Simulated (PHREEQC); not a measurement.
NaOH is added in steps, without added water, to 1 kg of water holding 6.2 mmol/kgw KH2PO4, 0.6 mmol/kgw HF and 0.15 mmol/kgw H4SiO4, at 85 °C. Oxygen is held at 0.21 atm. The system is closed to CO2. Nothing may precipitate in this run.

Base run: PHREEQC, ion-association model, wateq4f.dat. Each further column changes one thing. The table gives pH.

```
NaOH added (mol)  base  diluted 10-fold with water  diluted 5-fold with water  temperature from 85 to 25 °C  solids may form
----------------  ----  --------------------------  -------------------------  ----------------------------  ---------------
0                 3.84                        4.37                       4.17                          3.62             3.84
0.000925          5.71                           ?                       7.26                          5.84             5.71
0.00185           6.34                        9.55                       9.16                          6.48             6.34
0.002312          6.51                        9.70                       9.45                          6.65             6.51
0.003237          6.79                        9.89                          ?                          6.93             6.79
0.004163          7.04                       10.02                       9.92                          7.18             7.04
0.005088          7.32                           ?                      10.04                          7.46             7.32
0.00555           7.49                       10.16                      10.09                          7.63             7.49
0.006475          8.07                       10.23                      10.17                          8.28             8.07
0.0074            9.17                       10.30                      10.24                         10.45             9.17
```

Question: Fill in the missing entries.

Answer: 
- 0.000925, diluted 10-fold with water: 8.89
- 0.003237, diluted 5-fold with water: 9.74
- 0.005088, diluted 10-fold with water: 10.12

H3PO4, which wateq4f.dat lacks, is added to it with the constant of phreeqc.dat. Away from 25 °C the constants follow the database's enthalpies or fits; those with neither stay at their 25 °C values. SiF6-2 is the database's only silicon fluoride. Solids allowed in the column 'solids may form': SiO2(a).
